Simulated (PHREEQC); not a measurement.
Synthetic water in mg/kgw, 25 °C, pH 3.94, pe 8.1:

| constituent | mg/kgw |
|---|---|
| Na | 223 |
| K | 134 |
| Ca | 696 |
| Mg | 134 |
| Cl | 192 |
| S(6) as SO4 | 2560 |
| Zn | 2.25 |

Valence states are taken as typed.

Equilibrium calculation in PHREEQC: ion-association model, phreeqc.dat.

Q: Give the saturation index SI = log(IAP/K) of Sylvite (KCl), Gypsum (CaSO4:2H2O), before anything precipitates. Which could form?

A: Sylvite -5.86; Gypsum +0.12. Supersaturated: Gypsum. (pH 3.94.)

A positive SI says that a solid can form, not how fast.
